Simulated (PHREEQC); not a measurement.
PHREEQC input (ion-association model, wateq4f.dat):

```
SOLUTION 1
  temp 10
  units mol/kgw
  pH 7 charge
  F 0.083044
  N(-3) 4.4e-05
  Si 6.7e-06
  Cl 0.23
END
```

Output (species under 1e-12 mol/kgw left out):

```
Initial solution 1.

-----------------------------Solution composition------------------------------

	Elements           Molality       Moles

	Cl                2.300e-01   2.300e-01
	F                 8.304e-02   8.304e-02
	N(-3)             4.400e-05   4.400e-05
	Si                6.700e-06   6.700e-06

----------------------------Description of solution----------------------------

                                       pH  =   0.737      Charge balance
                                       pe  =   4.000
                        Activity of water  =   0.991
                 Ionic strength (mol/kgw)  =   2.305e-01
                       Mass of water (kg)  =   1.000e+00
                 Total alkalinity (eq/kg)  =  -3.130e-01
                       Temperature (°C)  =  10.00
                  Electrical balance (eq)  =  -2.090e-17
 Percent error, 100*(Cat-|An|)/(Cat+|An|)  =  -0.00
                               Iterations  =  18
                                  Total H  = 1.113256e+02
                                  Total O  = 5.550622e+01

----------------------------Distribution of species----------------------------

                                               Log       Log       Log    mole V
   Species          Molality    Activity  Molality  Activity     Gamma  cm³/mol

   H+              2.304e-01   1.834e-01    -0.637    -0.737    -0.099      0.00
   H2O             5.551e+01   9.910e-01     1.744    -0.004     0.000     18.02
Cl            2.300e-01
   Cl-             2.300e-01   1.625e-01    -0.638    -0.789    -0.151     (0)
F             8.304e-02
   HF              5.472e-02   5.770e-02    -1.262    -1.239     0.023     (0)
   H2F2            1.387e-02   1.463e-02    -1.858    -1.835     0.023     (0)
   F-              3.888e-04   2.724e-04    -3.410    -3.565    -0.154     (0)
   HF2-            7.441e-05   5.215e-05    -4.128    -4.283    -0.154     (0)
   SiF6-2          6.700e-06   1.949e-06    -5.174    -5.710    -0.536     (0)
N(-3)         4.400e-05
   NH4+            4.400e-05   3.284e-05    -4.357    -4.484    -0.127     (0)
Si            6.700e-06
   SiF6-2          6.700e-06   1.949e-06    -5.174    -5.710    -0.536     (0)

------------------------------Saturation indices-------------------------------

  Phase               SI** log IAP   log K(283 K,   1 atm)

  Chalcedony       -8.46    -12.19   -3.73  SiO2
  Cristobalite     -8.39    -12.19   -3.80  SiO2
  H2(g)            -9.47    -12.56   -3.08  H2
  H2O(g)           -1.92     -0.00    1.92  H2O
  NH3(g)          -15.56    -13.48    2.09  NH3
  O2(g)           -69.61    -72.38   -2.77  O2
  Quartz           -7.98    -12.19   -4.21  SiO2
  Silicagel        -9.00    -12.19   -3.19  SiO2
  SiO2(a)          -9.35    -12.19   -2.84  SiO2

**For a gas, SI = log10(fugacity). Fugacity = pressure * phi / 1 atm.
  For ideal gases, phi = 1.
```

Precipitation was switched off in this run. wateq4f.dat counts part of the HF as a dimer, H2F2, which phreeqc.dat doesn't know; its constant is uncertain. Constants without temperature data keep their 25 °C values here. SiF6-2 is the database's only silicon fluoride. Rows of some solids may be left out of the saturation table. The pe isn't typed and stays at its default of 4, so the indices of metals, sulfur and redox gases mean little. Solids whose constants lack an enthalpy keep their 25 °C log K in the table.
